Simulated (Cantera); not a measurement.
Input (Python, Cantera) and output of one run.

```python
import numpy as np
import cantera as ct

gas_names = """
    C CCL CCL2 CCL3 CCL4 CH CHCL CHCL3 CH2 CH2CL2 CH3 CH3CL CH4 C2 C2CL2 C2CL4 C2CL6 C2H C2HCL
    C2H2,acetylene C2H2,vinylidene C2H3,vinyl C2H4 C2H5 C2H6 C3 C3H3,propargyl C3H4,allene C3H4,propyne
    C3H4,cyclo- C3H5,allyl C3H6,propylene C3H6,cyclo- C3H7,n-propyl C3H7,i-propyl C3H8 C4 C4H2
    C4H4,1,3-cyclo- C4H6,butadiene C4H6,2-butyne C4H6,cyclo- C4H8,1-butene C4H8,cis2-buten
    C4H8,tr2-butene C4H8,isobutene C4H8,cyclo- C4H9,n-butyl C4H9,i-butyl C4H9,s-butyl C4H9,t-butyl
    C4H10,isobutane C4H10,n-butane C5 C5H6,1,3cyclo- C5H8,cyclo- C5H10,1-pentene C5H10,cyclo-
    C5H11,pentyl C5H11,t-pentyl C5H12,n-pentane C5H12,i-pentane CH3C(CH3)2CH3 C6H2 C6H5,phenyl C6H6
    C6H10,cyclo- C6H12,1-hexene C6H12,cyclo- C6H13,n-hexyl C7H7,benzyl C7H8 C7H14,1-heptene
    C7H15,n-heptyl C7H16,n-heptane C8H8,styrene C8H10,ethylbenz C8H16,1-octene C8H17,n-octyl
    C8H18,isooctane C8H18,n-octane C9H19,n-nonyl C10H8,naphthale C10H21,n-decyl C12H9,o-bipheny
    C12H10,bipheny CL CL2 H HCL H2 Si SiC SiC2 SiC4H12 SiCL SiCL2 SiCL3 SiCL4 SiH SiHCL3 SiH2 SiH2CL2
    SiH3 SiH3CL SiH4 Si2 Si2C Si3
""".split()
cond_names = """
    C(gr) C6H6(L) C7H8(L) C8H18(L),n-octa Si(cr) Si(L) SiC(b)
""".split()


def load(file, names, dense=False):
    # The tables refer to 1 bar. Condensed volumes are neglected.
    table = {s.name: s for s in ct.Species.list_from_file(file)}
    out = []
    for n in names:
        d = dict(table[n].input_data)
        d["thermo"] = dict(d["thermo"], **{"reference-pressure": 1e5})
        if dense:
            d["equation-of-state"] = {"model": "constant-volume", "density": "1e6 g/cm^3"}
        out.append(ct.Species.from_dict(d))
    return out


gas = ct.Solution(thermo="ideal-gas", species=load("nasa_gas.yaml", gas_names))
cond = {s.name: ct.Solution(thermo="fixed-stoichiometry", species=[s], name=s.name)
        for s in load("nasa_condensed.yaml", cond_names, dense=True)}
atoms = {
    '(CH3)2SiCl2': {'C': 2, 'H': 6, 'Si': 1, 'CL': 2},
    'CH4': {'C': 1, 'H': 4},
    'H2': {'H': 2},
}
top_T = {'C(gr)': 4500, 'SiC(b)': 3050}  # K; cautious upper limits of use, not melting points


def equilibrate(T, P, feed):
    n = {}
    for name, mol in feed.items():
        for a, k in atoms[name].items():
            n[a] = n.get(a, 0.0) + k * mol
    gas.TPX = T, P, n
    mass = sum(n.values()) * gas.mean_molecular_weight
    gas.equilibrate("TP")
    valid = [c for c in cond.values() if c.min_temp <= T <= top_T.get(c.name, c.max_temp)]
    mix = ct.Mixture([(gas, mass / gas.mean_molecular_weight)] + [(c, 0.0) for c in valid])
    mix.T, mix.P = T, P
    mix.equilibrate("TP", solver="vcs", rtol=1e-11, max_steps=5000)
    return mix


results = []
feed = {'(CH3)2SiCl2': 1, 'CH4': 0.15, 'H2': 360}  # mol
T = 1250  # K
P = 133.322  # Pa
mix = equilibrate(T, P, feed)
results.append((T, P, feed, dict(zip(mix.species_names, mix.species_moles))))
print(gas.report(threshold=1e-05))
for i in range(1, mix.n_phases):
    print(f"{mix.phase(i).name:16s} {mix.phase_moles(i):12.5e} mol")
```

Output:

```
       temperature   1250 K
          pressure   133.32 Pa
           density   2.8289e-05 kg/m^3
  mean mol. weight   2.2053 kg/kmol
   phase of matter   gas

                          1 kg             1 kmol
                     ---------------   ---------------
          enthalpy        1.2639e+07        2.7872e+07  J
   internal energy        7.9261e+06        1.7479e+07  J
           entropy        1.0372e+05        2.2873e+05  J/K
    Gibbs function       -1.1701e+08       -2.5805e+08  J
 heat capacity c_p             14202             31320  J/K
 heat capacity c_v             10432             23006  J/K

                      mass frac. Y      mole frac. X     chem. pot. / RT
                     ---------------   ---------------   ---------------
               CH4        0.00010546        1.4497e-05           -51.295
                 H        6.0345e-06        1.3202e-05           -12.357
               HCL          0.090755         0.0054896            -45.58
                H2           0.90912           0.99448           -24.714
     [ +105 minor]        1.1791e-05        4.9164e-07

C(gr)             1.14460e+00 mol
Si(cr)            0.00000e+00 mol
SiC(b)            9.99937e-01 mol
```

These are equilibrium values from Cantera (NASA tables, ideal gas, pure condensed phases), not measurements of a reactor. The feed counts by its element totals alone.
